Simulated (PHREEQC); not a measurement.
Dissolve 0.006 mol/kgw CaSO4, 0.19 mol/kgw Na2HPO4 and 0.00019 mol/kgw KCl at 70 °C. Closed to the air; pH follows from the charge balance.

Computed with PHREEQC (ion-association model, phreeqc.dat).

Problem. Give the saturation index SI = log(IAP/K) of Gypsum (CaSO4:2H2O), Hydroxyapatite (Ca5(PO4)3OH), before anything precipitates. Which could form?

Solution. Gypsum -2.54; Hydroxyapatite +14.65. Supersaturated: Hydroxyapatite. (pH 8.21.)

Constants without temperature data keep their 25 °C values here.

A positive SI says that a solid can form, not how fast.
